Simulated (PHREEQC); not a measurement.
Part of a PHREEQC output (ion-association model, wateq4f.dat) (species under 1e-09 mol/kgw left out):

```
Initial solution 1.

-----------------------------Solution composition------------------------------

	Elements           Molality       Moles

	C(4)              2.800e-03   2.800e-03
	Cl                5.200e-05   5.200e-05
	K                 3.840e-03   3.840e-03
	Na                5.200e-05   5.200e-05
	P                 5.200e-04   5.200e-04

----------------------------Description of solution----------------------------

                                       pH  =   8.428      Charge balance
                                       pe  =   4.000
                        Activity of water  =   1.000
                 Ionic strength (mol/kgw)  =   4.425e-03
                       Mass of water (kg)  =   1.000e+00
                 Total alkalinity (eq/kg)  =   3.320e-03
                       Total CO2 (mol/kg)  =   2.800e-03
                       Temperature (°C)  =  25.00
                  Electrical balance (eq)  =   1.613e-15
 Percent error, 100*(Cat-|An|)/(Cat+|An|)  =   0.00
                               Iterations  =   7
                                  Total H  = 1.110157e+02
                                  Total O  = 5.551668e+01

----------------------------Distribution of species----------------------------

                                               Log       Log       Log    mole V
   Species          Molality    Activity  Molality  Activity     Gamma  cm³/mol

   OH-             2.883e-06   2.681e-06    -5.540    -5.572    -0.032     (0)
   H+              3.985e-09   3.733e-09    -8.400    -8.428    -0.028      0.00
   H2O             5.551e+01   9.999e-01     1.744    -0.000     0.000     18.07
C(4)          2.800e-03
   HCO3-           2.736e-03   2.551e-03    -2.563    -2.593    -0.030     (0)
   CO3-2           4.239e-05   3.205e-05    -4.373    -4.494    -0.121     (0)
   CO2             2.140e-05   2.142e-05    -4.670    -4.669     0.000     (0)
   NaHCO3          6.924e-08   6.931e-08    -7.160    -7.159     0.000     (0)
   NaCO3-          3.092e-08   2.883e-08    -7.510    -7.540    -0.030     (0)
Cl            5.200e-05
   Cl-             5.200e-05   4.837e-05    -4.284    -4.315    -0.031     (0)
K             3.840e-03
   K+              3.837e-03   3.569e-03    -2.416    -2.447    -0.031     (0)
   KHPO4-          2.777e-06   2.589e-06    -5.556    -5.587    -0.030     (0)
Na            5.200e-05
   Na+             5.186e-05   4.830e-05    -4.285    -4.316    -0.031     (0)
   NaHCO3          6.924e-08   6.931e-08    -7.160    -7.159     0.000     (0)
   NaHPO4-         3.758e-08   3.504e-08    -7.425    -7.455    -0.030     (0)
   NaCO3-          3.092e-08   2.883e-08    -7.510    -7.540    -0.030     (0)
P             5.200e-04
   HPO4-2          4.931e-04   3.721e-04    -3.307    -3.429    -0.122     (0)
   H2PO4-          2.399e-05   2.237e-05    -4.620    -4.650    -0.030     (0)
   KHPO4-          2.777e-06   2.589e-06    -5.556    -5.587    -0.030     (0)
   PO4-3           8.469e-08   4.493e-08    -7.072    -7.347    -0.275     (0)
   NaHPO4-         3.758e-08   3.504e-08    -7.425    -7.455    -0.030     (0)

------------------------------Saturation indices-------------------------------

  Phase               SI** log IAP   log K(298 K,   1 atm)

  CO2(g)           -3.20     -4.67   -1.47  CO2
  H2(g)           -24.86    -28.01   -3.15  H2
  H2O(g)           -1.51     -0.00    1.51  H2O
  Halite          -10.21     -8.63    1.58  NaCl
  Nahcolite        -6.36     -6.91   -0.55  NaHCO3
  Natron          -11.82    -13.13   -1.31  Na2CO3:10H2O
  O2(g)           -33.48    -36.37   -2.89  O2
  Thermonatrite   -13.25    -13.13    0.12  Na2CO3:H2O
  Trona           -19.24    -20.04   -0.80  NaHCO3:Na2CO3:2H2O

**For a gas, SI = log10(fugacity). Fugacity = pressure * phi / 1 atm.
  For ideal gases, phi = 1.
```

What share of the P does its main species hold, and what mean charge does dissolved P carry?

HPO4-2 holds 95 % of the P; over all its species the charge per P is -1.95.

This is a speciation only: nothing precipitates in the calculation. Species that the database lacks are ignored. H3PO4, which wateq4f.dat lacks, is added to it with the constant of phreeqc.dat. Rows of some solids may be left out of the saturation table. The pe isn't typed and stays at its default of 4, so the indices of metals, sulfur and redox gases mean little.
